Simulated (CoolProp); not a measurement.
Vapour-liquid equilibrium of R125 (1) + CF3OCH3 (HFE-143m) (2) at 0.886 MPa; x and y are mole fractions of (1).

Model: multi-fluid Helmholtz-energy mixture model, Lemmon 2005 and Akasaka 2012; pair parameters Bell 2016, in CoolProp.

Task: Give the bubble temperature and the first vapour's composition at x = 0.5, 0.575, 0.875. Is there an azeotrope?

Result: x = 0.5: 295.8 K, y = 0.667; x = 0.575: 293.5 K, y = 0.732; x = 0.875: 285.3 K, y = 0.936. No azeotrope shows between x = 0.05 and 0.95.

Pair parameters are fitted to limited data, so mixtures are less certain than the pure fluids.
